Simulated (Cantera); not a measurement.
# Ti(NMe2)4 + H2O (titanium nitride, carbide and oxide coatings)

Feed: 1 mol Ti(NMe2)4, 0.23 mol H2O, at 0.133 bar.

Method: chemical equilibrium by Gibbs-energy minimisation in Cantera with the NASA 1993 tables (ideal gas, pure condensed phases). Candidate condensed phases: C, C6H6, C7H8, C8H18, H2O, Ti, TiC, TiN, TiO, TiO2, Ti2O3, Ti3O5, Ti4O7; 139 gas species. The feed counts by its element totals alone. TiN, TiC: taken at fixed stoichiometry. Condensed phases not in the tables: solid solutions among these carbides, nitrides and lower oxides. The numbers say what is thermodynamically allowed, not how fast it happens.

```
T (K)  log p H2  log p N2  log p CO  log p H  log p HCN  log p CH4  log p C2H2 (acetylene)  log p HNC  n C(graphite)  n TiN(s)  n TiC(s)
-----  --------  --------  --------  -------  ---------  ---------  ----------------------  ---------  -------------  --------  --------
1123      -0.93     -1.84     -2.66    -7.84      -5.91      -3.40                   -8.59      -8.40           7.73      1.00         0
1223      -0.93     -1.84     -2.66    -6.99      -5.41      -3.74                   -7.74      -7.66           7.75      1.00         0
1323      -0.93     -1.84     -2.66    -6.27      -4.98      -4.03                   -7.02      -7.04           7.76      1.00         0
1423      -0.93     -1.84     -2.66    -5.64      -4.61      -4.28                   -6.40      -6.50           7.76      1.00         0
1523      -0.93     -1.84     -2.66    -5.10      -4.30      -4.50                   -5.86      -6.04           7.76      1.00         0
1623      -0.95     -1.74     -2.67    -4.63      -3.97      -4.73                   -5.41      -5.58           6.76         0      1.00
1723      -0.95     -1.74     -2.67    -4.21      -3.72      -4.89                   -4.99      -5.22           6.75         0      1.00
1823      -0.95     -1.74     -2.67    -3.84      -3.51      -5.04                   -4.62      -4.91           6.73         0      1.00
1923      -0.95     -1.74     -2.67    -3.50      -3.31      -5.18                   -4.30      -4.62           6.70         0      1.00
2023      -0.95     -1.74     -2.67    -3.20      -3.14      -5.30                   -4.00      -4.37           6.66         0      1.00
2123      -0.96     -1.75     -2.68    -2.92      -2.99      -5.42                   -3.74      -4.14           6.61         0     1.000
```
log p: log10 of the partial pressure in bar; n: condensed amount in mol.

From 1123 K to 1523 K the condensed part is C(graphite) + TiN(s). From 1623 K to 2123 K the condensed part is C(graphite) + TiC(s).
